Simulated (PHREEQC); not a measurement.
PHREEQC input (ion-association model, phreeqc.dat):

```
SOLUTION 1
  temp 40
  units mol/kgw
  pH 7 charge
  F 0.07366
  N(-3) 0.00066
  Si 1.1e-06
  P 0.00022
END
```

Output (species under 1e-10 mol/kgw left out):

```
Initial solution 1.

-----------------------------Solution composition------------------------------

	Elements           Molality       Moles

	F                 7.366e-02   7.366e-02
	N(-3)             6.600e-04   6.600e-04
	P                 2.200e-04   2.200e-04
	Si                1.100e-06   1.100e-06

----------------------------Description of solution----------------------------

                                       pH  =   2.204      Charge balance
                                       pe  =   4.000
    Specific Conductance (µS/cm,  40°C)  = 3506
                        Density (g/cm³)  =   0.99282
                               Volume (L)  =   1.00874
                        Activity of water  =   0.999
                 Ionic strength (mol/kgw)  =   7.446e-03
                       Mass of water (kg)  =   1.000e+00
                 Total alkalinity (eq/kg)  =  -7.322e-02
                       Temperature (°C)  =  40.00
                  Electrical balance (eq)  =  -1.256e-15
 Percent error, 100*(Cat-|An|)/(Cat+|An|)  =  -0.00
                               Iterations  =  12
                                  Total H  = 1.110887e+02
                                  Total O  = 5.550710e+01

----------------------------Distribution of species----------------------------

                                               Log       Log       Log    mole V
   Species          Molality    Activity  Molality  Activity     Gamma  cm³/mol

   H+              6.785e-03   6.245e-03    -2.168    -2.204    -0.036      0.00
   H2O             5.551e+01   9.986e-01     1.744    -0.001     0.000     18.16
F             7.366e-02
   HF              6.475e-02   6.486e-02    -1.189    -1.188     0.001     13.06
   F-              5.765e-03   5.244e-03    -2.239    -2.280    -0.041     -1.28
   HF2-            1.567e-03   1.428e-03    -2.805    -2.845    -0.040     22.57
   SiF6-2          1.100e-06   7.640e-07    -5.959    -6.117    -0.158     43.33
N(-3)         6.600e-04
   NH4+            6.600e-04   5.989e-04    -3.180    -3.223    -0.042     18.30
   NH3             1.493e-10   1.495e-10    -9.826    -9.825     0.001     24.80
P             2.200e-04
   H2PO4-          1.103e-04   1.008e-04    -3.957    -3.997    -0.039     32.89
   H3PO4           1.097e-04   1.099e-04    -3.960    -3.959     0.001     48.08
   HPO4-2          1.563e-09   1.085e-09    -8.806    -8.964    -0.158      6.29
Si            1.100e-06
   SiF6-2          1.100e-06   7.640e-07    -5.959    -6.117    -0.158     43.33

------------------------------Saturation indices-------------------------------

  Phase               SI** log IAP   log K(313 K,   1 atm)

  Chalcedony       -9.84    -13.23   -3.39  SiO2
  H2(g)           -12.49    -15.62   -3.13  H2
  H2O(g)           -1.14     -0.00    1.14  H2O
  NH3(g)          -11.33     -9.83    1.50  NH3
  O2(g)           -53.55    -56.53   -2.98  O2
  Quartz           -9.46    -13.23   -3.77  SiO2
  SiO2(a)         -10.63    -13.23   -2.59  SiO2

**For a gas, SI = log10(fugacity). Fugacity = pressure * phi / 1 atm.
  For ideal gases, phi = 1.
```

No solid was allowed to form. Away from 25 °C the constants follow the database's enthalpies or fits; those with neither stay at their 25 °C values. SiF6-2 is the database's only silicon fluoride. Rows of some solids may be left out of the saturation table. The pe isn't typed and stays at its default of 4, so the indices of metals, sulfur and redox gases mean little. The printed conductance leaves out ions that have no diffusion coefficient in the database. Solids whose constants lack an enthalpy keep their 25 °C log K in the table.
